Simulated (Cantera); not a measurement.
Feed: 1 mol SiC, a varied amount of O2, 22 mol N2, at 1.00 bar.

Method: chemical equilibrium by Gibbs-energy minimisation in Cantera with the NASA 1993 tables (ideal gas, pure condensed phases). Candidate condensed phases: C, Si, SiC, SiO2, Si2N2O, Si3N4; 34 gas species. N2 is the only nitrogen source here; it is nearly inert below about 1500 K, so the nitride shown seldom forms there in practice. Mutual solubility and eutectic melting of coexisting phases are not modelled. The tables hold silica as quartz up to 1696 K and as liquid above; real silica turns to tridymite and cristobalite and melts near 1996 K. Rates play no part.

Question: What condenses at these points (T in K, n(O2) in mol): (1650, 0.48); (1400, 0.22); (1575, 0.0022); (1725, 0.01); (1550, 0.22); (1400, 1); (1500, 0.01)?

Answer: 
```csv
T (K),n(O2) in mol,condensed phases,Si condensed (%)
1650,0.48,C + Si2N2O,100.0
1400,0.22,C + Si2N2O + Si3N4,100.0
1575,0.0022,C + Si3N4,100.0
1725,0.01,SiC + Si3N4,100.0
1550,0.22,C + Si2N2O + Si3N4,100.0
1400,1,SiO2 + Si2N2O,100.0
1500,0.01,C + Si2N2O + Si3N4,100.0
```
